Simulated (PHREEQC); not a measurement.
PHREEQC input (Pitzer model, pitzer.dat):

```
SOLUTION 1
  temp 20
  units mol/kgw
  pH 7 charge
  Cl 3.764
  Na 3.7
  Li 0.064
  C(4) 1 CO2(g) -3.4
END
```

Output (species under 1e-12 mol/kgw left out):

```
Initial solution 1.

-----------------------------Solution composition------------------------------

	Elements           Molality       Moles

	C(4)              1.105e-05   1.105e-05  Equilibrium with CO2(g)
	Cl                3.764e+00   3.764e+00
	Li                6.400e-02   6.400e-02
	Na                3.700e+00   3.700e+00

----------------------------Description of solution----------------------------

                                       pH  =   5.166      Charge balance
                                       pe  =   4.000
    Specific Conductance (µS/cm,  20°C)  = 177223
                        Density (g/cm³)  =   1.13136
                               Volume (L)  =   1.07742
                        Activity of water  =   0.862
                 Ionic strength (mol/kgw)  =   3.764e+00
                       Mass of water (kg)  =   1.000e+00
                 Total alkalinity (eq/kg)  =   7.288e-16
                       Total CO2 (mol/kg)  =   1.105e-05
                       Temperature (°C)  =  20.00
                  Electrical balance (eq)  =  -1.793e-13
 Percent error, 100*(Cat-|An|)/(Cat+|An|)  =  -0.00
                               Iterations  =  23
                         Gamma iterations  =   5
                      Osmotic coefficient  =   1.09827
                         Density of water  =   0.99820
                                  Total H  = 1.110124e+02
                                  Total O  = 5.550624e+01

----------------------------Distribution of species----------------------------

                                                    MacInnes  MacInnes
                                MacInnes       Log       Log       Log    mole V
   Species          Molality    Activity  Molality  Activity     Gamma  cm³/mol

   H+              2.425e-06   6.827e-06    -5.615    -5.166     0.449      0.00
   OH-             2.194e-09   8.640e-10    -8.659    -9.063    -0.405      1.49
   H2O             5.551e+01   8.616e-01     1.744    -0.065     0.000     18.05
C(4)          1.105e-05
   CO2             8.631e-06   1.559e-05    -5.064    -4.807     0.257     34.19
   HCO3-           2.422e-06   8.366e-07    -5.616    -6.077    -0.462     32.76
   CO3-2           3.008e-10   5.039e-12    -9.522   -11.298    -1.776      5.33
Cl            3.764e+00
   Cl-             3.764e+00   2.140e+00     0.576     0.330    -0.245     19.55
Li            6.400e-02
   Li+             6.400e-02   1.244e-01    -1.194    -0.905     0.289      0.07
Na            3.700e+00
   Na+             3.700e+00   3.762e+00     0.568     0.575     0.007      0.55

------------------------------Saturation indices-------------------------------

  Phase               SI** log IAP   log K(293 K,   1 atm)

  CO2(g)           -3.40     -4.81   -1.41  CO2	 Pressure   0.0 atm, phi 1.000
  H2O(g)           -1.70     -0.06    1.63  H2O
  Halite           -0.66      0.91    1.57  NaCl
  Nahcolite        -5.15    -15.89  -10.74  NaHCO3
  Natron           -9.97    -10.79   -0.82  Na2CO3:10H2O
  Trona           -14.78    -26.16  -11.38  Na3H(CO3)2:2H2O

**For a gas, SI = log10(fugacity). Fugacity = pressure * phi / 1 atm.
  For ideal gases, phi = 1.
```

This is a speciation only: nothing precipitates in the calculation. In brines, pH and single-ion activities rest on the MacInnes convention. Rows of some solids may be left out of the saturation table. The pe isn't typed and stays at its default of 4, so the indices of metals, sulfur and redox gases mean little.
